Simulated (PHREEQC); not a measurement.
Part of a PHREEQC output (ion-association model, phreeqc.dat) (species under 1e-09 mol/kgw left out):

```
Initial solution 1.

-----------------------------Solution composition------------------------------

	Elements           Molality       Moles

	Al                5.600e-02   5.600e-02
	Ca                3.100e-04   3.100e-04
	Cl                1.680e-01   1.680e-01
	K                 2.100e-03   2.100e-03
	N(5)              2.100e-03   2.100e-03

----------------------------Description of solution----------------------------

                                       pH  =   3.619      Charge balance
                                       pe  =   4.000
    Specific Conductance (µS/cm,  25°C)  = 14244
                        Density (g/cm³)  =   1.00379
                               Volume (L)  =   1.00390
                        Activity of water  =   0.996
                 Ionic strength (mol/kgw)  =   3.366e-01
                       Mass of water (kg)  =   1.000e+00
                 Total alkalinity (eq/kg)  =   6.200e-04
                       Temperature (°C)  =  25.00
                  Electrical balance (eq)  =   4.587e-13
 Percent error, 100*(Cat-|An|)/(Cat+|An|)  =   0.00
                               Iterations  =  12
                                  Total H  = 1.110137e+02
                                  Total O  = 5.551345e+01

----------------------------Distribution of species----------------------------

                                               Log       Log       Log    mole V
   Species          Molality    Activity  Molality  Activity     Gamma  cm³/mol

   H+              3.090e-04   2.405e-04    -3.510    -3.619    -0.109      0.00
   H2O             5.551e+01   9.961e-01     1.744    -0.002     0.000     18.07
Al            5.600e-02
   Al+3            5.508e-02   5.757e-03    -1.259    -2.240    -0.981    -40.59
   AlOH+2          9.075e-04   2.369e-04    -3.042    -3.625    -0.583    -26.80
   Al(OH)2+        1.076e-05   7.691e-06    -4.968    -5.114    -0.146     (0)
   Al(OH)3         4.344e-09   4.695e-09    -8.362    -8.328     0.034     (0)
Ca            3.100e-04
   Ca+2            3.100e-04   8.726e-05    -3.509    -4.059    -0.551    -17.01
Cl            1.680e-01
   Cl-             1.680e-01   1.138e-01    -0.775    -0.944    -0.169     18.58
K             2.100e-03
   K+              2.100e-03   1.412e-03    -2.678    -2.850    -0.172      9.45
N(5)          2.100e-03
   NO3-            2.100e-03   1.361e-03    -2.678    -2.866    -0.188     30.04

------------------------------Saturation indices-------------------------------

  Phase               SI** log IAP   log K(298 K,   1 atm)

  Al(OH)3(a)       -2.19      8.61   10.80  Al(OH)3
  Gibbsite          0.50      8.61    8.11  Al(OH)3
  H2(g)           -15.29    -18.39   -3.10  H2
  H2O(g)           -1.50     -0.00    1.50  H2O
  O2(g)           -52.72    -55.61   -2.89  O2
  Sylvite          -4.69     -3.79    0.90  KCl

**For a gas, SI = log10(fugacity). Fugacity = pressure * phi / 1 atm.
  For ideal gases, phi = 1.
```

Task: What share of the Al does its main species hold, and what mean charge does dissolved Al carry?

Result: Al+3 holds 98 % of the Al; over all its species the charge per Al is 2.98.

No solid was allowed to form. The solution is supersaturated, for example in Gibbsite (slow to form), so a real one may precipitate; this is no full list. Species that the database lacks are ignored. Rows of some solids may be left out of the saturation table. The pe isn't typed and stays at its default of 4, so the indices of metals, sulfur and redox gases mean little.
